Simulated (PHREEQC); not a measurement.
Part of a PHREEQC output (ion-association model, phreeqc.dat) (species under 1e-09 mol/kgw left out):

```
Initial solution 1.

-----------------------------Solution composition------------------------------

	Elements           Molality       Moles

	K                 1.043e-01   1.043e-01
	P                 8.130e-02   8.130e-02

----------------------------Description of solution----------------------------

                                       pH  =   6.401      Charge balance
                                       pe  =   4.000
    Specific Conductance (µS/cm,  35°C)  = 11387
                        Density (g/cm³)  =   1.00275
                               Volume (L)  =   1.00916
                        Activity of water  =   0.997
                 Ionic strength (mol/kgw)  =   1.244e-01
                       Mass of water (kg)  =   1.000e+00
                 Total alkalinity (eq/kg)  =   2.300e-02
                       Temperature (°C)  =  35.00
                  Electrical balance (eq)  =  -3.344e-13
 Percent error, 100*(Cat-|An|)/(Cat+|An|)  =  -0.00
                               Iterations  =   7
                                  Total H  = 1.111520e+02
                                  Total O  = 5.583142e+01

----------------------------Distribution of species----------------------------

                                               Log       Log       Log    mole V
   Species          Molality    Activity  Molality  Activity     Gamma  cm³/mol

   H+              4.880e-07   3.972e-07    -6.312    -6.401    -0.089      0.00
   OH-             7.082e-08   5.249e-08    -7.150    -7.280    -0.130     -3.38
   H2O             5.551e+01   9.969e-01     1.744    -0.001     0.000     18.12
K             1.043e-01
   K+              1.029e-01   7.656e-02    -0.988    -1.116    -0.128      9.56
   KHPO4-          1.436e-03   1.109e-03    -2.843    -2.955    -0.112     37.96
P             8.130e-02
   H2PO4-          5.829e-02   4.500e-02    -1.234    -1.347    -0.112     33.45
   HPO4-2          2.157e-02   7.426e-03    -1.666    -2.129    -0.463      7.64
   KHPO4-          1.436e-03   1.109e-03    -2.843    -2.955    -0.112     37.96
   H3PO4           2.869e-06   2.953e-06    -5.542    -5.530     0.012     47.88
   PO4-3           1.362e-07   1.023e-08    -6.866    -7.990    -1.125    -21.37

------------------------------Saturation indices-------------------------------

  Phase               SI** log IAP   log K(308 K,   1 atm)

  H2(g)           -20.87    -23.99   -3.12  H2
  H2O(g)           -1.26     -0.00    1.26  H2O
  O2(g)           -38.32    -41.27   -2.96  O2

**For a gas, SI = log10(fugacity). Fugacity = pressure * phi / 1 atm.
  For ideal gases, phi = 1.
```

Task: What share of the K does its main species hold, and what mean charge does dissolved K carry?

Result: K+ holds 99 % of the K; over all its species the charge per K is 0.97.

No solid was allowed to form. Complexes and solids missing from the database can't appear. Rows of some solids may be left out of the saturation table. The pe isn't typed and stays at its default of 4, so the indices of metals, sulfur and redox gases mean little. Solids whose constants lack an enthalpy keep their 25 °C log K in the table.
